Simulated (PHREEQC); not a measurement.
Dissolve 0.82 mol KCl, 0.012 mol BaCl2 and 0.32 mol MgCl2 per kg of water at 25 °C. Closed to the air; pH follows from the charge balance.

The numbers come from PHREEQC with the Pitzer model, pitzer.dat.

Q: Give the saturation index SI = log(IAP/K) of Bischofite (MgCl2:6H2O), Sylvite (KCl), Brucite (Mg(OH)2), before anything precipitates. Which could form?

A: Bischofite -5.88; Sylvite -1.25; Brucite -5.41. All of them are undersaturated.
